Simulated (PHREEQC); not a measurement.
Synthetic water in mg/L, 30 °C, pH 2.01, pe 11.2: Na 555; K 4.75; Ca 843; Mg 110; Cl 186; S(6) as SO4 4580; Cu(2) 26.2; Fe(3) 86.7; F 5.7; B 4.77; Sr 99.1.

Na is adjusted to close the charge balance.
Valence states are taken as typed.

Model: ion-association model, wateq4f.dat, run in PHREEQC.

Precipitation was switched off in this run.

Q: Order these S species by the share of S that they hold, largest first: SO4-2, HSO4-, CaSO4, FeSO4+, MgSO4.

A: SO4-2 (47 %), HSO4- (24 %), CaSO4 (17 %), MgSO4 (4.4 %), FeSO4+ (2.2 %)

Q: Order these F species by the share of F that they hold, largest first: FeF+2, FeF2+, MgF+, HF, F-.

A: FeF+2 (60 %), HF (26 %), FeF2+ (12 %), F- (2.2 %), MgF+ (0.15 %)

The pH is 2.01 and the ionic strength 0.102 mol/kgw. The solution is supersaturated, for example in Celestite, Gypsum, so a real one may precipitate; this is no full list. Real BF4- forms and hydrolyses slowly; the run takes it at equilibrium. Fluoro complexes past AlF4- and FeF3 are missing from the database.
